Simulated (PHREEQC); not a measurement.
Part of a PHREEQC output (ion-association model, phreeqc.dat) (species under 1e-09 mol/kgw left out):

```
Initial solution 1.

-----------------------------Solution composition------------------------------

	Elements           Molality       Moles

	B                 1.100e-01   1.100e-01
	S(6)              1.200e-02   1.200e-02
	Zn                1.200e-02   1.200e-02

----------------------------Description of solution----------------------------

                                       pH  =   5.150      Charge balance
                                       pe  =   4.000
    Specific Conductance (µS/cm,  25°C)  = 1653
                        Density (g/cm³)  =   1.00145
                               Volume (L)  =   1.00728
                        Activity of water  =   0.998
                 Ionic strength (mol/kgw)  =   3.161e-02
                       Mass of water (kg)  =   1.000e+00
                 Total alkalinity (eq/kg)  =  -1.347e-15
                       Temperature (°C)  =  25.00
                  Electrical balance (eq)  =   5.561e-15
 Percent error, 100*(Cat-|An|)/(Cat+|An|)  =   0.00
                               Iterations  =   7
                                  Total H  = 1.113424e+02
                                  Total O  = 5.588422e+01

----------------------------Distribution of species----------------------------

                                               Log       Log       Log    mole V
   Species          Molality    Activity  Molality  Activity     Gamma  cm³/mol

   H+              8.127e-06   7.087e-06    -5.090    -5.150    -0.059      0.00
   OH-             1.695e-09   1.425e-09    -8.771    -8.846    -0.075     -3.94
   H2O             5.551e+01   9.978e-01     1.744    -0.001     0.000     18.07
B             1.100e-01
   H3BO3           1.100e-01   1.108e-01    -0.959    -0.955     0.003     39.23
   H2BO3-          1.062e-05   8.996e-06    -4.974    -5.046    -0.072     (0)
S(6)          1.200e-02
   SO4-2           7.654e-03   3.998e-03    -2.116    -2.398    -0.282     15.06
   ZnSO4           3.852e-03   3.880e-03    -2.414    -2.411     0.003     21.71
   Zn(SO4)2-2      2.451e-04   1.261e-04    -3.611    -3.899    -0.289    -12.36
   HSO4-           3.253e-06   2.755e-06    -5.488    -5.560    -0.072     40.41
Zn            1.200e-02
   Zn+2            7.902e-03   4.140e-03    -2.102    -2.383    -0.281    -24.95
   ZnSO4           3.852e-03   3.880e-03    -2.414    -2.411     0.003     21.71
   Zn(SO4)2-2      2.451e-04   1.261e-04    -3.611    -3.899    -0.289    -12.36
   ZnOH+           7.546e-07   6.391e-07    -6.122    -6.194    -0.072     (0)
   Zn(OH)2         1.026e-09   1.033e-09    -8.989    -8.986     0.003     (0)

------------------------------Saturation indices-------------------------------

  Phase               SI** log IAP   log K(298 K,   1 atm)

  H2(g)           -18.35    -21.45   -3.10  H2
  H2O(g)           -1.50     -0.00    1.50  H2O
  O2(g)           -46.59    -49.48   -2.89  O2
  Zn(OH)2(e)       -3.59      7.91   11.50  Zn(OH)2

**For a gas, SI = log10(fugacity). Fugacity = pressure * phi / 1 atm.
  For ideal gases, phi = 1.
```

Question: What share of the S does its main species hold, and what mean charge does dissolved S carry?

Answer: SO4-2 holds 64 % of the S; over all its species the charge per S is -1.32.

This is a speciation only: nothing precipitates in the calculation. Complexes and solids missing from the database can't appear. Rows of some solids may be left out of the saturation table. The pe isn't typed and stays at its default of 4, so the indices of metals, sulfur and redox gases mean little.
